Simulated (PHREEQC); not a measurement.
Part of a PHREEQC output (ion-association model, phreeqc.dat) (species under 1e-09 mol/kgw left out):

```
Initial solution 1.

-----------------------------Solution composition------------------------------

	Elements           Molality       Moles

	Al                2.700e-03   2.700e-03
	Cl                1.080e-03   1.080e-03
	Mg                2.000e-04   2.000e-04
	N(5)              8.100e-03   8.100e-03
	Na                6.800e-04   6.800e-04

----------------------------Description of solution----------------------------

                                       pH  =   3.911      Charge balance
                                       pe  =   4.000
    Specific Conductance (µS/cm,  25°C)  = 1067
                        Density (g/cm³)  =   0.99753
                               Volume (L)  =   1.00311
                        Activity of water  =   1.000
                 Ionic strength (mol/kgw)  =   1.721e-02
                       Mass of water (kg)  =   1.000e+00
                 Total alkalinity (eq/kg)  =  -1.464e-17
                       Temperature (°C)  =  25.00
                  Electrical balance (eq)  =   1.012e-15
 Percent error, 100*(Cat-|An|)/(Cat+|An|)  =   0.00
                               Iterations  =  11
                                  Total H  = 1.110127e+02
                                  Total O  = 5.553065e+01

----------------------------Distribution of species----------------------------

                                               Log       Log       Log    mole V
   Species          Molality    Activity  Molality  Activity     Gamma  cm³/mol

   H+              1.372e-04   1.228e-04    -3.863    -3.911    -0.048      0.00
   H2O             5.551e+01   9.998e-01     1.744    -0.000     0.000     18.07
Al            2.700e-03
   Al+3            2.568e-03   9.457e-04    -2.590    -3.024    -0.434    -41.72
   AlOH+2          1.261e-04   7.649e-05    -3.899    -4.116    -0.217    -27.47
   Al(OH)2+        5.532e-06   4.882e-06    -5.257    -5.311    -0.054     (0)
   Al(OH)3         5.834e-09   5.858e-09    -8.234    -8.232     0.002     (0)
Cl            1.080e-03
   Cl-             1.080e-03   9.459e-04    -2.967    -3.024    -0.058     18.17
Mg            2.000e-04
   Mg+2            2.000e-04   1.225e-04    -3.699    -3.912    -0.213    -21.53
N(5)          8.100e-03
   NO3-            8.100e-03   7.067e-03    -2.092    -2.151    -0.059     29.58
Na            6.800e-04
   Na+             6.800e-04   5.984e-04    -3.167    -3.223    -0.055     -1.34

------------------------------Saturation indices-------------------------------

  Phase               SI** log IAP   log K(298 K,   1 atm)

  Al(OH)3(a)       -2.09      8.71   10.80  Al(OH)3
  Gibbsite          0.60      8.71    8.11  Al(OH)3
  H2(g)           -15.87    -18.97   -3.10  H2
  H2O(g)           -1.50     -0.00    1.50  H2O
  Halite           -7.82     -6.25    1.57  NaCl
  O2(g)           -51.54    -54.44   -2.89  O2

**For a gas, SI = log10(fugacity). Fugacity = pressure * phi / 1 atm.
  For ideal gases, phi = 1.
```

### Question
What share of the Al does its main species hold, and what mean charge does dissolved Al carry?

### Answer
Al+3 holds 95 % of the Al; over all its species the charge per Al is 2.95.

Precipitation was switched off in this run. Examples of supersaturated solids here: Gibbsite (slow to form). Others may be too. Complexes and solids missing from the database can't appear. Rows of some solids may be left out of the saturation table. The pe isn't typed and stays at its default of 4, so the indices of metals, sulfur and redox gases mean little.
